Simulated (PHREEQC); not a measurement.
PHREEQC input (ion-association model, phreeqc.dat):

```
SOLUTION 1
  temp 20
  units mol/kgw
  pH 7 charge
  Na 0.25
  Cl 0.00041
END
```

Output (species under 1e-08 mol/kgw left out):

```
Initial solution 1.

-----------------------------Solution composition------------------------------

	Elements           Molality       Moles

	Cl                4.100e-04   4.100e-04
	Na                2.500e-01   2.500e-01

----------------------------Description of solution----------------------------

                                       pH  =  13.405      Charge balance
                                       pe  =   4.000
    Specific Conductance (µS/cm,  20°C)  = 42541
                        Density (g/cm³)  =   1.00938
                               Volume (L)  =   1.00062
                        Activity of water  =   0.992
                 Ionic strength (mol/kgw)  =   2.500e-01
                       Mass of water (kg)  =   1.000e+00
                 Total alkalinity (eq/kg)  =   2.496e-01
                       Temperature (°C)  =  20.00
                  Electrical balance (eq)  =  -5.514e-10
 Percent error, 100*(Cat-|An|)/(Cat+|An|)  =  -0.00
                               Iterations  =  10
                                  Total H  = 1.112620e+02
                                  Total O  = 5.575581e+01

----------------------------Distribution of species----------------------------

                                               Log       Log       Log    mole V
   Species          Molality    Activity  Molality  Activity     Gamma  cm³/mol

   OH-             2.496e-01   1.724e-01    -0.603    -0.763    -0.161     -3.64
   H2O             5.551e+01   9.915e-01     1.744    -0.004     0.000     18.05
Cl            4.100e-04
   Cl-             4.100e-04   2.874e-04    -3.387    -3.542    -0.154     18.32
Na            2.500e-01
   Na+             2.500e-01   1.849e-01    -0.602    -0.733    -0.131     -1.13

------------------------------Saturation indices-------------------------------

  Phase               SI** log IAP   log K(293 K,   1 atm)

  H2(g)           -34.85    -37.94   -3.09  H2
  H2O(g)           -1.64     -0.00    1.63  H2O
  Halite           -5.84     -4.27    1.57  NaCl
  O2(g)           -15.30    -18.15   -2.85  O2

**For a gas, SI = log10(fugacity). Fugacity = pressure * phi / 1 atm.
  For ideal gases, phi = 1.
```

No solid was allowed to form. Rows of some solids may be left out of the saturation table. The pe isn't typed and stays at its default of 4, so the indices of metals, sulfur and redox gases mean little.
